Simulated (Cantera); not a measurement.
A freely propagating, adiabatic, planar premixed flame of C2H6 : O2 : N2 = 1 : 3.5 : 12.2 (molar parts), unburnt at 600 K and 2.10 bar; mixture-averaged transport, grid criteria slope 0.08 and curve 0.16, no radiation.

Cantera simulation using GRI-Mech 3.0 (53 species, 325 reactions); the numbers are that mechanism's predictions, not measurements. Burning velocities carry a grid error of a few per cent, more on coarse grids.

Question: Predict: laminar burning velocity; thermal thickness; peak x(CO); peak x(CH3); peak x(OH).

Answer: 
```json
{
  "laminar_burning_velocity": "134 cm/s",
  "thermal_thickness": "0.143 mm",
  "peak x(CO)": "0.0674",
  "peak x(CH3)": "0.00350",
  "peak x(OH)": "0.0115"
}
```
